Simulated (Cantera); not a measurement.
## Premixed flame

A freely propagating, adiabatic, planar premixed flame of 9.14 % CO, 6.58 % H₂, 5.94 % CH₄, 16.5 % O₂, 61.9 % N₂, equivalence ratio 1.2, unburnt at 700 K and 45000 Pa; mixture-averaged transport, grid criteria slope 0.08 and curve 0.16, no radiation.

Detailed kinetics in Cantera: GRI-Mech 3.0 (53 species, 325 reactions). Burning velocities carry a grid error of a few per cent, more on coarse grids.

```tsv
z (mm)	T (K)	u (m/s)	x CO	x H₂	x CH₄	x H₂O₂	x CH₂O	x O
-1.63	700	3.82	0.0914	0.0658	0.0594	<1e-8	<1e-8	<1e-8
-1.09	700	3.82	0.0914	0.0656	0.0594	2.78e-8	1.64e-7	5.34e-8
-0.814	701	3.83	0.0914	0.0653	0.0594	2.40e-7	1.76e-6	4.66e-7
-0.543	714	3.90	0.0915	0.0643	0.0592	1.51e-6	1.99e-5	5.36e-6
-0.271	882	4.82	0.0930	0.0609	0.0537	2.54e-6	0.000174	9.94e-5
-0.136	1200	6.60	0.101	0.0575	0.0371	2.23e-6	0.000596	0.000508
0	1611	8.94	0.115	0.0493	0.0114	7.85e-7	0.000704	0.00241
0.136	1810	10.1	0.115	0.0362	0.00118	2.94e-7	0.000159	0.00654
0.271	1862	10.3	0.104	0.0287	6.26e-5	2.48e-7	1.06e-5	0.00927
0.543	1907	10.5	0.0875	0.0271	1.72e-7	2.16e-7	3.23e-8	0.0101
1.09	1961	10.8	0.0769	0.0283	<1e-8	1.74e-7	<1e-8	0.00949
2.17	2029	11.1	0.0740	0.0280	<1e-8	1.34e-7	<1e-8	0.00829
4.34	2119	11.5	0.0730	0.0265	<1e-8	9.85e-8	<1e-8	0.00663
```
x: mole fraction of selected species; z is measured from the peak of heat release.

- laminar burning velocity = 382 cm/s
- thermal thickness = 0.543 mm
- peak x(H₂O₂) = 2.57e-6
- peak x(CH₂O) = 0.000800
- peak x(O) = 0.0101
- grid points = 169
